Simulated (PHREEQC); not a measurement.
Solution (85 °C): 0.029 mol Cu(BF4)2 and 0.0018 mol H2SO4 per kg of water. Closed to the air; pH follows from the charge balance.

The numbers come from PHREEQC with the ion-association model, wateq4f.dat.

### Question
Give the saturation index SI = log(IAP/K) of Tenorite (CuO), Chalcanthite (CuSO4:5H2O), CuF2:2H2O (CuF2:2H2O), Cu(OH)2 (Cu(OH)2), before anything precipitates. Which could form?

### Answer
Tenorite -2.45; Chalcanthite -3.13; CuF2:2H2O -2.55; Cu(OH)2 -3.47. All of them are undersaturated. (pH 2.64.)

Away from 25 °C the constants follow the database's enthalpies or fits; those with neither stay at their 25 °C values. Real BF4- forms and hydrolyses slowly; the run takes it at equilibrium.

A positive SI says that a solid can form, not how fast.
